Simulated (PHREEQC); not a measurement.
Solution (70 °C): 6.3 mmol/kgw Al2(SO4)3, 0.22 mmol/kgw NiCl2, 5.4 mmol/kgw NaF and 0.26 mmol/kgw NaCl. It is in equilibrium with CO2 at log p = -2 (atm). Otherwise closed; pH follows from the charge balance.

Model: ion-association model, wateq4f.dat, run in PHREEQC.

Give the saturation index SI = log(IAP/K) of Boehmite (AlOOH), Morenosite (NiSO4:7H2O), Gibbsite (Al(OH)3), Al(OH)3(a) (Al(OH)3), before anything precipitates. Which could form?

Boehmite +1.52; Morenosite -4.45; Gibbsite +1.48; Al(OH)3(a) -0.85. Supersaturated: Boehmite, Gibbsite. (pH 3.71.)

Constants without temperature data keep their 25 °C values here. Fluoro complexes past AlF4- and FeF3 are missing from the database.

A positive SI says that a solid can form, not how fast.
